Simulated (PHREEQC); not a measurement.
Acid mine or pickling water (model solution)

A made-up water analysis in mg/L, 20 °C, pH 2.54, pe 11.1:

```
constituent   mg/L
-----------  -----
Na             174
K             28.7
Ca             158
Mg            30.1
Cl             134
S(6) as SO4   1020
Br            2.34
Sr           0.388
```

Valence states are taken as typed.

All values are PHREEQC results (ion-association model, wateq4f.dat), not measurements.

Problem. Give the saturation index SI = log(IAP/K) of Epsomite (MgSO4:7H2O), Celestite (SrSO4), Gypsum (CaSO4:2H2O), Mirabilite (Na2SO4:10H2O), before anything precipitates. Which could form?

Solution. Epsomite -3.55; Celestite -1.54; Gypsum -0.64; Mirabilite -5.44. All of them are undersaturated. (pH 2.54.)

A positive SI says that a solid can form, not how fast.
